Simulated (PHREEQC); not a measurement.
Part of a PHREEQC output (ion-association model, phreeqc.dat) (species under 1e-09 mol/kgw left out):

```
Initial solution 1.

-----------------------------Solution composition------------------------------

	Elements           Molality       Moles

	F                 2.441e-02   2.441e-02
	P                 3.500e-02   3.500e-02
	Si                6.300e-04   6.300e-04
	Tma               6.300e-04   6.300e-04

----------------------------Description of solution----------------------------

                                       pH  =   1.879      Charge balance
                                       pe  =   4.000
    Specific Conductance (µS/cm,  25°C)  = 5148
                        Density (g/cm³)  =   0.99927
                               Volume (L)  =   1.00471
                        Activity of water  =   0.999
                 Ionic strength (mol/kgw)  =   1.597e-02
                       Mass of water (kg)  =   1.000e+00
                 Total alkalinity (eq/kg)  =  -5.878e-02
                       Temperature (°C)  =  25.00
                  Electrical balance (eq)  =  -1.558e-14
 Percent error, 100*(Cat-|An|)/(Cat+|An|)  =  -0.00
                               Iterations  =  10
                                  Total H  = 1.111387e+02
                                  Total O  = 5.564622e+01

----------------------------Distribution of species----------------------------

                                               Log       Log       Log    mole V
   Species          Molality    Activity  Molality  Activity     Gamma  cm³/mol

   H+              1.471e-02   1.321e-02    -1.832    -1.879    -0.047      0.00
   H2O             5.551e+01   9.988e-01     1.744    -0.001     0.000     18.07
F             2.441e-02
   HF              1.935e-02   1.942e-02    -1.713    -1.712     0.002     12.50
   F-              1.116e-03   9.804e-04    -2.952    -3.009    -0.056     -1.23
   SiF6-2          6.300e-04   3.853e-04    -3.201    -3.414    -0.214     42.93
   HF2-            8.287e-05   7.305e-05    -4.082    -4.136    -0.055     22.15
P             3.500e-02
   H3PO4           2.211e-02   2.220e-02    -1.655    -1.654     0.002     47.41
   H2PO4-          1.289e-02   1.141e-02    -1.890    -1.943    -0.053     33.31
   HPO4-2          8.773e-08   5.366e-08    -7.057    -7.270    -0.214      7.07
Si            6.300e-04
   SiF6-2          6.300e-04   3.853e-04    -3.201    -3.414    -0.214     42.93
   H4SiO4          9.341e-09   9.375e-09    -8.030    -8.028     0.002     52.08
Tma           6.300e-04
   Tma+            6.300e-04   5.547e-04    -3.201    -3.256    -0.055     (0)

------------------------------Saturation indices-------------------------------

  Phase               SI** log IAP   log K(298 K,   1 atm)

  Chalcedony       -4.48     -8.03   -3.55  SiO2
  H2(g)           -11.81    -14.91   -3.10  H2
  H2O(g)           -1.50     -0.00    1.50  H2O
  O2(g)           -59.67    -62.56   -2.89  O2
  Quartz           -4.05     -8.03   -3.98  SiO2
  SiO2(a)          -5.32     -8.03   -2.71  SiO2

**For a gas, SI = log10(fugacity). Fugacity = pressure * phi / 1 atm.
  For ideal gases, phi = 1.
```

**Question.** What share of the P does its main species hold, and what mean charge does dissolved P carry?

**Answer.** H3PO4 holds 63 % of the P; over all its species the charge per P is -0.37.

No solid was allowed to form. Complexes and solids missing from the database can't appear. (CH3)4N+ isn't in the database: it is added as a free cation with an ion size of 4 Å. SiF6-2 is the database's only silicon fluoride. Rows of some solids may be left out of the saturation table. The pe isn't typed and stays at its default of 4, so the indices of metals, sulfur and redox gases mean little. The printed conductance leaves out ions that have no diffusion coefficient in the database.
